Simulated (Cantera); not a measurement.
Cantera with NASA thermochemical tables; ideal gases at 1 bar, condensed phases pure. Values are per mole of reaction as written; species without (g) are pure solids or liquids, kept so even where they would boil at 1 bar.

2 NF3(g) + 3 PbCl2 ⇌ N2(g) + 3 PbF2 + 6 Cl(g), with ΔH° = 38.6 kJ and ΔS° = 592.3 J/K at 300 K.

**Question.** How far is the shortcut ΔG° ≈ ΔH°(300 K) − T·ΔS°(300 K) from the full temperature-dependent value at 423, 498, 573, 648, 723, 798 K?

**Answer.** 
```csv
T (K),shortcut (kJ),full (kJ),difference (kJ),difference in log10 K,condensed phases
423,-211.9,-212.7,0.7,-0.09,"PbCl2(s), PbF2(s)"
498,-256.4,-258.0,1.7,-0.18,"PbCl2(s), PbF2(s)"
573,-300.8,-303.6,2.9,-0.26,"PbCl2(s), PbF2(s)"
648,-345.2,-350.1,4.9,-0.40,"PbCl2(s), PbF2(s)"
723,-389.6,-397.9,8.2,-0.60,"PbCl2(s), PbF2(s)"
798,-434.1,-444.7,10.6,-0.69,"PbCl2(l), PbF2(s)"
```
The shortcut ignores heat capacities and the phase changes listed.
